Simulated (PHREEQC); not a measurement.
Predominance of Cd at 25 °C: total Cd 6e-05 mol/kgw, S(6) 0.0048, in an inert sodium salt; pH is set by adding NaOH or an inert acid, and the ionic strength runs from 0.020 to 0.42 mol/kgw over the map. No CO2 enters from the air. The second axis is log10 of total C(4) in mol/kgw; Cd is present as Cd, under 0.21 atm of O2. Only these solids could form: Cd(OH)2, Otavite.  Each point names the form that holds most of the Cd.

The numbers come from PHREEQC with the ion-association model, wateq4f.dat.

```
log total C(4) | pH from 2 to 12 in steps of 0.62
    -1 | 11111122222222223
 -1.42 | 11111122222222223
 -1.83 | 11111122222222223
 -2.25 | 11111112222222223
 -2.67 | 11111112222222233
 -3.08 | 11111111222222233
  -3.5 | 11111111222222233
 -3.92 | 11111111122222333
 -4.33 | 11111111112222333
 -4.75 | 11111111111133333
 -5.17 | 11111111111133333
 -5.58 | 11111111111133333
    -6 | 11111111111133333
```

Key: 1 = Cd+2, 2 = Otavite (solid), 3 = Cd(OH)2 (solid).

Phases and species missing from the database can't appear, and slow reactions may keep a real system off this map.
